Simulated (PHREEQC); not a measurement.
Predominance of As at 25 °C: total As 0.002 mol/kgw, F 0.00014, P 0.0021, in an inert sodium salt; pH is set by adding NaOH or an inert acid, and the ionic strength runs from 0.014 to 0.17 mol/kgw over the map. No CO2 enters from the air. The second axis is pe, inside the stability field of water, with full redox equilibrium. Solids allowed: Arsenolite, As_native. Others were left out.  Each point names the form that holds most of the As.

Model: ion-association model, wateq4f.dat, run in PHREEQC.

Q: At pe = 9.5, how does the predominant form change with pH (grid from 1 to 10, step 1)?

A: H3AsO4 (aq) at pH 1 to 2; H2AsO4- at pH 3 to 6; HAsO4-2 at pH 7 to 10.

Q: At pe = 2, how does the predominant form change with pH (grid from 1 to 13, step 1)?

A: As_native (solid) at pH 1; H3AsO3 (aq) at pH 2 to 5; H2AsO4- at pH 6; HAsO4-2 at pH 7 to 11; AsO4-3 at pH 12 to 13.

Phases and species missing from the database can't appear, and slow reactions may keep a real system off this map. H3PO4, which wateq4f.dat lacks, is added to it with the constant of phreeqc.dat.
